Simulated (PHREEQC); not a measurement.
Model water analysis in mmol/kgw, 25 °C, pH 7.06:

```csv
constituent,mmol/kgw
Na,481
K,2.96
Ca,34.7
Mg,55.4
Cl,632
S(6),24.8
Alkalinity (meq/kgw),2.06
Si,1.5
```

Cl is adjusted to close the charge balance.
Valence states are taken as typed.

The numbers come from PHREEQC with the Pitzer model, pitzer.dat.

Q: Give the saturation index SI = log(IAP/K) of Magnesite (MgCO3), Gypsum (CaSO4:2H2O), Kieserite (MgSO4:H2O), Brucite (Mg(OH)2), Nahcolite (NaHCO3), Mirabilite (Na2SO4:10H2O), before anything precipitates. Which could form?

A: Magnesite -0.20; Gypsum -0.23; Kieserite -4.32; Brucite -4.85; Nahcolite -2.97; Mirabilite -2.51. All of them are undersaturated. (pH 7.06.)

A positive SI says that a solid can form, not how fast.
